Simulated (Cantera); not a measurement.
A Cantera script and what it prints.

```python
import numpy as np
import cantera as ct

gas_names = """
    C CCL CCLF3 CCL2 CCL2F2 CCL3 CCL3F CCL4 CF CF2 CF3 CF4 CH CHCL CHCLF2 CHCL2F CHCL3 CHF3 CH2 CH2CLF
    CH2CL2 CH2F2 CH3 CH3CL CH3F CH4 C2 C2CL2 C2CL4 C2CL6 C2F2 C2F4 C2H C2HCL C2HF C2H2,acetylene
    C2H2,vinylidene C2H3,vinyl C2H4 C2H5 C2H6 C3 C3H3,propargyl C3H4,allene C3H4,propyne C3H4,cyclo-
    C3H5,allyl C3H6,propylene C3H6,cyclo- C3H7,n-propyl C3H7,i-propyl C3H8 C4 C4H2 C4H4,1,3-cyclo-
    C4H6,butadiene C4H6,2-butyne C4H6,cyclo- C4H8,1-butene C4H8,cis2-buten C4H8,tr2-butene
    C4H8,isobutene C4H8,cyclo- C4H9,n-butyl C4H9,i-butyl C4H9,s-butyl C4H9,t-butyl C4H10,isobutane
    C4H10,n-butane C5 C5H6,1,3cyclo- C5H8,cyclo- C5H10,1-pentene C5H10,cyclo- C5H11,pentyl
    C5H11,t-pentyl C5H12,n-pentane C5H12,i-pentane CH3C(CH3)2CH3 C6H2 C6H5,phenyl C6H6 C6H10,cyclo-
    C6H12,1-hexene C6H12,cyclo- C6H13,n-hexyl C7H7,benzyl C7H8 C7H14,1-heptene C7H15,n-heptyl
    C7H16,n-heptane C8H8,styrene C8H10,ethylbenz C8H16,1-octene C8H17,n-octyl C8H18,isooctane
    C8H18,n-octane C9H19,n-nonyl C10H8,naphthale C10H21,n-decyl C12H9,o-bipheny C12H10,bipheny CL CLF
    CLF3 CL2 F F2 H HCL HF H2 H2F2 H3F3 H4F4 H5F5 H6F6 H7F7
""".split()
cond_names = """
    C(gr) C6H6(L) C7H8(L) C8H18(L),n-octa
""".split()


def load(file, names, dense=False):
    # The tables refer to 1 bar. Condensed volumes are neglected.
    table = {s.name: s for s in ct.Species.list_from_file(file)}
    out = []
    for n in names:
        d = dict(table[n].input_data)
        d["thermo"] = dict(d["thermo"], **{"reference-pressure": 1e5})
        if dense:
            d["equation-of-state"] = {"model": "constant-volume", "density": "1e6 g/cm^3"}
        out.append(ct.Species.from_dict(d))
    return out


gas = ct.Solution(thermo="ideal-gas", species=load("nasa_gas.yaml", gas_names))
cond = {s.name: ct.Solution(thermo="fixed-stoichiometry", species=[s], name=s.name)
        for s in load("nasa_condensed.yaml", cond_names, dense=True)}
atoms = {
    'c-C4F8': {'C': 4, 'F': 8},
    'HCl': {'H': 1, 'CL': 1},
}
top_T = {'C(gr)': 4500}  # K; cautious upper limits of use, not melting points


def equilibrate(T, P, feed):
    n = {}
    for name, mol in feed.items():
        for a, k in atoms[name].items():
            n[a] = n.get(a, 0.0) + k * mol
    gas.TPX = T, P, n
    mass = sum(n.values()) * gas.mean_molecular_weight
    gas.equilibrate("TP")
    valid = [c for c in cond.values() if c.min_temp <= T <= top_T.get(c.name, c.max_temp)]
    mix = ct.Mixture([(gas, mass / gas.mean_molecular_weight)] + [(c, 0.0) for c in valid])
    mix.T, mix.P = T, P
    mix.equilibrate("TP", solver="gibbs", rtol=1e-10, max_steps=50000)
    return mix


results = []
feed = {'c-C4F8': 1, 'HCl': 0.18}  # mol
P = 133.322  # Pa
for T in [1525, 1600, 1675, 1750, 1825, 1900, 1975, 2050, 2125, 2200, 2275, 2350, 2425, 2500]:
    mix = equilibrate(T, P, feed)
    results.append((T, P, feed, dict(zip(mix.species_names, mix.species_moles))))

top = {s: max(r[3][s] / sum(r[3][g] for g in gas_names) for r in results) for s in gas_names}
cols = sorted((s for s in top if top[s] > 0.0001), key=lambda s: -top[s])[:5]
seen = [c for c in cond_names if any(r[3].get(c, 0) > 1e-12 for r in results)]
print("log10 of partial pressures in bar; condensed amounts in mol")
print(f"{'T/K':>10s}" + "".join(f"{s[:9]:>10s}" for s in cols + seen))
for T, P, feed, n in results:
    ng = sum(n[g] for g in gas_names)
    print(f"{T:10.4g}" + "".join(f"{np.log10(max(n[s] / ng * P / 1e5, 1e-99)):10.3f}" for s in cols)
          + "".join(f"{n.get(c, 0):10.4g}" for c in seen))
```

It prints:

```
log10 of partial pressures in bar; condensed amounts in mol
       T/K       CF4         F       CF2        HF        CL     C(gr)
      1525    -2.949    -6.261    -5.684    -3.987    -4.010     2.042
      1600    -2.951    -5.754    -5.238    -3.987    -3.997      2.04
      1675    -2.956    -5.292    -4.833    -3.989    -3.994     2.034
      1750    -2.966    -4.871    -4.467    -3.994    -3.997     2.019
      1825    -2.989    -4.488    -4.139    -4.005    -4.007     1.991
      1900    -3.034    -4.141    -3.849    -4.028    -4.029      1.94
      1975    -3.122    -3.832    -3.605    -4.070    -4.071     1.853
      2050    -3.284    -3.566    -3.419    -4.139    -4.139      1.73
      2125    -3.568    -3.352    -3.315    -4.233    -4.234     1.622
      2200    -4.015    -3.198    -3.308    -4.328    -4.329      1.68
      2275    -4.602    -3.096    -3.388    -4.396    -4.396     1.978
      2350    -5.268    -3.030    -3.521    -4.439    -4.439      2.38
      2425    -5.968    -2.987    -3.684    -4.469    -4.469      2.75
      2500    -6.682    -2.961    -3.865    -4.491    -4.490     3.029
```

Equilibrium computed with Cantera from the NASA thermochemical tables; the gas is ideal and each condensed phase is pure. The feed counts by its element totals alone. Gases not in the tables: C2F6 and larger saturated fluorocarbons.
